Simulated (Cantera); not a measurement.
## TiN + H2 + C (sublimation and decomposition of ceramics)

Input: 1 mol TiN, 0.31 mol H2, 0.026 mol C, at 1623.15 K.

Equilibrium computed with Cantera from the NASA thermochemical tables; the gas is ideal and each condensed phase is pure. Candidate condensed phases: C, C6H6, C7H8, C8H18, Ti, TiC, TiN; 93 gas species. Mutual solubility and eutectic melting of coexisting phases are not modelled. TiN, TiC: taken at fixed stoichiometry. Condensed phases not in the tables: solid solutions among these carbides, nitrides and lower oxides. The numbers say what is thermodynamically allowed, not how fast it happens.

| P (Pa) | x H2 | x N2 | x H | x CH4 | x HCN | x C2H2 (acetylene) | x C2H4 | x NH3 | n TiC(s) | n TiN(s) | n C(graphite) |
|---|---|---|---|---|---|---|---|---|---|---|---|
| 1 | 0.939 | 0.0398 | 0.0212 | 3.75e-11 | 1.31e-6 | 2.71e-10 | <1e-12 | 7.98e-11 | 0.0260 | 0.974 | 0 |
| 5.60 | 0.951 | 0.0401 | 0.00902 | 5.12e-10 | 3.14e-6 | 1.54e-9 | <1e-12 | 4.57e-10 | 0.0260 | 0.974 | 0 |
| 32 | 0.956 | 0.0402 | 0.00378 | 7.08e-9 | 7.54e-6 | 8.89e-9 | <1e-12 | 2.63e-9 | 0.0260 | 0.974 | 0 |
| 180 | 0.958 | 0.0402 | 0.00160 | 9.49e-8 | 1.79e-5 | 5.02e-8 | 7.89e-12 | 1.49e-8 | 0.0260 | 0.974 | 0 |
| 1000 | 0.959 | 0.0402 | 0.000678 | 1.24e-6 | 4.23e-5 | 2.79e-7 | 2.44e-10 | 8.28e-8 | 0.0260 | 0.974 | 0 |
| 5600 | 0.959 | 0.0401 | 0.000287 | 1.65e-5 | 9.99e-5 | 1.56e-6 | 7.65e-9 | 4.63e-7 | 0.0260 | 0.974 | 0 |
| 32000 | 0.960 | 0.0399 | 0.000120 | 0.000225 | 0.000237 | 8.87e-6 | 2.48e-7 | 2.64e-6 | 0.0258 | 0.974 | 0 |
| 180000 | 0.970 | 0.0268 | 5.08e-5 | 0.00251 | 0.000380 | 3.39e-5 | 5.39e-6 | 1.24e-5 | 0.0172 | 0.983 | 0.00790 |
| 1000000 | 0.981 | 0.00482 | 2.17e-5 | 0.0142 | 0.000162 | 3.42e-5 | 3.06e-5 | 2.96e-5 | 0.00302 | 0.997 | 0.0185 |
x: gas mole fraction; n: condensed amount in mol.

From 1.00e-5 bar to 0.320 bar the condensed part is TiC(s) + TiN(s). From 1.80 bar to 10.0 bar the condensed part is C(graphite) + TiC(s) + TiN(s).
